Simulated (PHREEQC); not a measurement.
Synthetic water in mg/L, 25 °C, pH 2.83, pe 10.6: Na 106; K 19.4; Ca 37.8; Mg 53.3; Cl 58.9; S(6) as SO4 649; Ba 0.222; Fe(3) 11.3; Zn 1.36; Cd 10; Pb 24.6.

Valence states are taken as typed.

Equilibrium calculation in PHREEQC: ion-association model, phreeqc.dat.

This is a speciation only: nothing precipitates in the calculation.

Problem. What ionic strength does the model give?

Solution. ionic strength 0.0196 mol/kgw.

Problem. In which forms is Ca present?

Solution. Ca+2 76 %, CaSO4 24 % of the Ca.

The solution is supersaturated, for example in Barite, Anglesite, so a real one may precipitate; this is no full list.
